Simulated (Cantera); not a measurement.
A closed system holds: 1 mol Si, a varied amount of N₂O, 430 mol H₂, equilibrated at 1000 Pa.

These are equilibrium values from Cantera (NASA tables, ideal gas, pure condensed phases), not measurements of a reactor. Candidate condensed phases: H₂O, Si, SiO₂, Si₂N₂O, Si₃N₄; 35 gas species. Mutual solubility and eutectic melting of coexisting phases are not modelled. The tables hold silica as quartz up to 1696 K and as liquid above; real silica turns to tridymite and cristobalite and melts near 1996 K. Equilibrium is a limit: real reactors are often held back by kinetics, nucleation or transport.

Q: What condenses at these points (T in K, n(N₂O) in mol): (1523, 0.83); (1723, 0.17); (1523, 1.2); (1623, 0.055); (1423, 1); (1523, 0.28); (2023, 0.94); (1423, 0.39)?

A: 
```tsv
T (K)	n(N₂O) in mol	condensed phases	Si condensed (%)
1523	0.83	Si₂N₂O	33.8
1723	0.17	Si	77.3
1523	1.2	SiO₂	13.0
1623	0.055	Si	93.4
1423	1	SiO₂ + Si₂N₂O	59.0
1523	0.28	Si	71.8
2023	0.94	gas only	0.0
1423	0.39	Si + Si₂N₂O	95.4
```
